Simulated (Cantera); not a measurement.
A closed system holds: 1 mol Ti(NMe₂)₄, 3.5 mol N₂, at 2200 K and 71.0 mbar.

These are equilibrium values from Cantera (NASA tables, ideal gas, pure condensed phases), not measurements of a reactor. Candidate condensed phases: C, C₆H₆, C₇H₈, C₈H₁₈, Ti, TiC, TiN; 93 gas species. The feed counts by its element totals alone. TiC: taken at fixed stoichiometry. Kinetics and transport are ignored.

Base state: H₂ 0.662, N₂ 0.304, H 0.0172, HCN 0.0135, C₂H₂ (acetylene) 0.00170, HNC 0.00107, CN 1.25e-5 (mole fractions); condensed: C(graphite) + TiC(s).

**Question.** What changes in the equilibrium state with this change: temperature from 2200 K to 1750 K?

**Answer.** 
```
species            before     after
----------------  -------  --------
H₂                  0.662     0.684
N₂                  0.304     0.313
HCN                0.0135   0.00221
H                  0.0172  0.000722
CN                1.25e-5   2.83e-8
C₂H₂ (acetylene)  0.00170   7.86e-5
C(graphite), mol     6.68      6.96
TiC(s), mol         1.000      1.00
```

**Question.** What changes in the equilibrium state with this change: pressure from 71.0 mbar to 55.0 Pa?

**Answer.** 
| species | before | after |
|---|---|---|
| H₂ | 0.662 | 0.531 |
| N₂ | 0.304 | 0.280 |
| H | 0.0172 | 0.175 |
| HCN | 0.0135 | 0.0116 |
| Ti | 3.61e-7 | 4.66e-5 |
| CN | 1.25e-5 | 0.000136 |
| C₂H | 1.53e-6 | 1.55e-5 |
| C(graphite), mol | 6.68 | 6.70 |
| TiC(s), mol | 1.000 | 0.999 |
